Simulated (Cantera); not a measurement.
What does this Cantera script print?

```python
import numpy as np
import cantera as ct

gas = ct.Solution("gri30.yaml")
gas.TPX = 450, 1000000, {'C2H6': 1, 'O2': 9.4, 'N2': 23.9}
inlet = ct.Reservoir(gas, clone=True)
gas.equilibrate("HP")  # start burning
reactor = ct.IdealGasConstPressureReactor(gas, energy="on", clone=False)
exhaust = ct.Reservoir(gas, clone=True)
tau = [0.028, 0.013, 0.0057, 0.0025, 0.0011, 0.00051, 0.00023, 0.0001, 4.6e-05][0]
for a, b in ((inlet, reactor), (reactor, exhaust)):
    ct.MassFlowController(a, b, mdot=lambda t: reactor.mass / tau)
net = ct.ReactorNet([reactor])
show = ['C2H6', 'O2', 'H2O', 'CH2CO', 'O', 'CH2O']

rows = []
print(f"{'tau/s':>10s}{'T/K':>9s}" + "".join(f"{s:>11s}" for s in show))
for tau in [0.028, 0.013, 0.0057, 0.0025, 0.0011, 0.00051, 0.00023, 0.0001, 4.6e-05]:
    net.initial_time = 0.0
    net.advance(30 * tau)
    before = gas.X
    net.advance(40 * tau)
    drift = np.max(np.abs(gas.X - before) / (gas.X + 1e-9))
    rows.append([gas.T, *gas[show].X, drift])
    print(f"{tau:10.3e}{gas.T:9.1f}" + "".join(f"{x:11.3e}" for x in gas[show].X))
```

It prints:

```
     tau/s      T/K       C2H6         O2        H2O      CH2CO          O       CH2O
 2.800e-02   1618.5  3.278e-06  1.697e-01  8.602e-02  7.407e-06  1.327e-05  8.173e-07
 1.300e-02   1615.8  5.853e-06  1.698e-01  8.595e-02  1.308e-05  2.032e-05  1.468e-06
 5.700e-03   1610.7  1.103e-05  1.701e-01  8.582e-02  2.407e-05  3.209e-05  2.840e-06
 2.500e-03   1600.7  2.167e-05  1.707e-01  8.561e-02  4.523e-05  4.916e-05  5.867e-06
 1.100e-03   1576.7  4.943e-05  1.721e-01  8.513e-02  9.535e-05  6.701e-05  1.454e-05
 5.100e-04    450.0  2.915e-02  2.741e-01  1.404e-15  1.733e-17 -3.570e-32  4.789e-18
 2.300e-04    450.0  2.915e-02  2.741e-01  4.618e-19  5.700e-21  2.047e-34  1.575e-21
 1.000e-04    450.0  2.915e-02  2.741e-01  2.917e-20  3.600e-22 -5.630e-36  9.949e-23
 4.600e-05    450.0  2.915e-02  2.741e-01  1.843e-21  2.274e-23 -2.572e-36  6.284e-24
```

Cantera simulation using GRI-Mech 3.0 (53 species, 325 reactions); the numbers are that mechanism's predictions, not measurements.
